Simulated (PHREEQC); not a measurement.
PHREEQC input (Pitzer model, pitzer.dat):

```
SOLUTION 1
  temp 18
  units mmol/kgw
  pH 7 charge
  Na 1.5
  Si 0.4
  K 44.8
  C(4) 22
END
```

Output (species under 1e-12 mol/kgw left out):

```
Initial solution 1.

-----------------------------Solution composition------------------------------

	Elements           Molality       Moles

	C(4)              2.200e-02   2.200e-02
	K                 4.480e-02   4.480e-02
	Na                1.500e-03   1.500e-03
	Si                4.000e-04   4.000e-04

----------------------------Description of solution----------------------------

                                       pH  =  11.572      Charge balance
                                       pe  =   4.000
    Specific Conductance (µS/cm,  18°C)  = 4740
                        Density (g/cm³)  =   1.00144
                               Volume (L)  =   1.00174
                        Activity of water  =   0.999
                 Ionic strength (mol/kgw)  =   6.754e-02
                       Mass of water (kg)  =   1.000e+00
                 Total alkalinity (eq/kg)  =   4.630e-02
                       Total CO2 (mol/kg)  =   2.200e-02
                       Temperature (°C)  =  18.00
                  Electrical balance (eq)  =   1.595e-14
 Percent error, 100*(Cat-|An|)/(Cat+|An|)  =   0.00
                               Iterations  =  13
                         Gamma iterations  =   3
                      Osmotic coefficient  =   0.88250
                         Density of water  =   0.99859
                                  Total H  = 1.110171e+02
                                  Total O  = 5.557648e+01

----------------------------Distribution of species----------------------------

                                                    MacInnes  MacInnes
                                MacInnes       Log       Log       Log    mole V
   Species          Molality    Activity  Molality  Activity     Gamma  cm³/mol

   OH-             2.668e-03   2.169e-03    -2.574    -2.664    -0.090     -4.16
   H+              3.560e-12   2.681e-12   -11.449   -11.572    -0.123      0.00
   H2O             5.551e+01   9.989e-01     1.744    -0.000     0.000     18.04
C(4)          2.200e-02
   CO3-2           2.123e-02   9.043e-03    -1.673    -2.044    -0.371     -3.76
   HCO3-           7.734e-04   6.180e-04    -3.112    -3.209    -0.097     24.47
   CO2             4.010e-09   4.029e-09    -8.397    -8.395     0.002     34.09
K             4.480e-02
   K+              4.480e-02   3.548e-02    -1.349    -1.450    -0.101      8.94
Na            1.500e-03
   Na+             1.500e-03   1.181e-03    -2.824    -2.928    -0.104     -1.56
Si            4.000e-04
   H3SiO4-         3.807e-04   2.982e-04    -3.419    -3.526    -0.106     27.97
   H2SiO4-2        1.228e-05   4.703e-06    -4.911    -5.328    -0.417     (0)
   H4SiO4          6.977e-06   6.997e-06    -5.156    -5.155     0.001     52.73

------------------------------Saturation indices-------------------------------

  Phase               SI** log IAP   log K(291 K,   1 atm)

  Chalcedony       -1.52     -5.15   -3.63  SiO2
  CO2(g)           -7.01     -8.39   -1.38  CO2
  H2O(g)           -1.69     -0.00    1.69  H2O
  Kalicinite       -5.13    -15.07   -9.94  KHCO3
  Nahcolite        -5.80    -16.54  -10.74  NaHCO3
  Natron           -7.08     -7.90   -0.82  Na2CO3:10H2O
  Quartz           -1.07     -5.15   -4.09  SiO2
  SiO2(a)          -2.43     -5.15   -2.72  SiO2
  Trona           -13.06    -24.44  -11.38  Na3H(CO3)2:2H2O

**For a gas, SI = log10(fugacity). Fugacity = pressure * phi / 1 atm.
  For ideal gases, phi = 1.
```

No solid was allowed to form. Rows of some solids may be left out of the saturation table. The pe isn't typed and stays at its default of 4, so the indices of metals, sulfur and redox gases mean little. Solids whose constants lack an enthalpy keep their 25 °C log K in the table.
